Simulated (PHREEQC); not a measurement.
Part of a PHREEQC output (ion-association model, wateq4f.dat) (species under 1e-09 mol/kgw left out):

```
Initial solution 1.

-----------------------------Solution composition------------------------------

	Elements           Molality       Moles

	B                 2.500e-02   2.500e-02
	Cl                2.600e-03   2.600e-03
	Ni                1.130e-02   1.130e-02
	S(6)              1.000e-02   1.000e-02

----------------------------Description of solution----------------------------

                                       pH  =   5.347      Charge balance
                                       pe  =   4.000
                        Activity of water  =   0.999
                 Ionic strength (mol/kgw)  =   3.007e-02
                       Mass of water (kg)  =   1.000e+00
                 Total alkalinity (eq/kg)  =  -1.291e-13
                       Temperature (°C)  =  73.00
                  Electrical balance (eq)  =  -1.059e-12
 Percent error, 100*(Cat-|An|)/(Cat+|An|)  =  -0.00
                               Iterations  =   6
                                  Total H  = 1.110874e+02
                                  Total O  = 5.562122e+01

----------------------------Distribution of species----------------------------

                                               Log       Log       Log    mole V
   Species          Molality    Activity  Molality  Activity     Gamma  cm³/mol

   H+              5.211e-06   4.498e-06    -5.283    -5.347    -0.064      0.00
   OH-             4.759e-08   3.950e-08    -7.323    -7.403    -0.081     (0)
   H2O             5.551e+01   9.992e-01     1.744    -0.000     0.000     18.46
B             2.500e-02
   H3BO3           2.499e-02   2.517e-02    -1.602    -1.599     0.003     (0)
   H2BO3-          8.327e-06   6.846e-06    -5.080    -5.165    -0.085     (0)
Cl            2.600e-03
   Cl-             2.575e-03   2.140e-03    -2.589    -2.670    -0.080     (0)
   NiCl+           2.456e-05   2.052e-05    -4.610    -4.688    -0.078     (0)
   NiCl2           1.583e-07   1.594e-07    -6.800    -6.797     0.003     (0)
Ni            1.130e-02
   Ni+2            7.830e-03   3.818e-03    -2.106    -2.418    -0.312     (0)
   NiSO4           3.442e-03   3.466e-03    -2.463    -2.460     0.003     (0)
   NiCl+           2.456e-05   2.052e-05    -4.610    -4.688    -0.078     (0)
   NiOH+           2.564e-06   2.142e-06    -5.591    -5.669    -0.078     (0)
   Ni(SO4)2-2      8.722e-07   4.253e-07    -6.059    -6.371    -0.312     (0)
   NiCl2           1.583e-07   1.594e-07    -6.800    -6.797     0.003     (0)
S(6)          1.000e-02
   SO4-2           6.551e-03   3.262e-03    -2.184    -2.487    -0.303     (0)
   NiSO4           3.442e-03   3.466e-03    -2.463    -2.460     0.003     (0)
   HSO4-           5.727e-06   4.795e-06    -5.242    -5.319    -0.077     (0)
   Ni(SO4)2-2      8.722e-07   4.253e-07    -6.059    -6.371    -0.312     (0)

------------------------------Saturation indices-------------------------------

  Phase               SI** log IAP   log K(346 K,   1 atm)

  Bunsenite        -1.74      8.28   10.02  NiO
  H2(g)           -18.69    -22.02   -3.33  H2
  H2O(g)           -0.44     -0.00    0.44  H2O
  Morenosite       -2.85     -4.91   -2.06  NiSO4:7H2O
  Ni(OH)2          -5.62      8.28   13.89  Ni(OH)2
  Ni4(OH)6SO4     -12.08     19.92   32.00  Ni4(OH)6SO4
  O2(g)           -31.90    -34.99   -3.09  O2
  Retgersite       -2.98     -4.91   -1.93  NiSO4:6H2O

**For a gas, SI = log10(fugacity). Fugacity = pressure * phi / 1 atm.
  For ideal gases, phi = 1.
```

### Question
What share of the Ni does its main species hold, and what mean charge does dissolved Ni carry?

### Answer
Ni+2 holds 69 % of the Ni; over all its species the charge per Ni is 1.39.

This is a speciation only: nothing precipitates in the calculation. Complexes and solids missing from the database can't appear. Constants without temperature data keep their 25 °C values here. Rows of some solids may be left out of the saturation table. The pe isn't typed and stays at its default of 4, so the indices of metals, sulfur and redox gases mean little. Solids whose constants lack an enthalpy keep their 25 °C log K in the table.
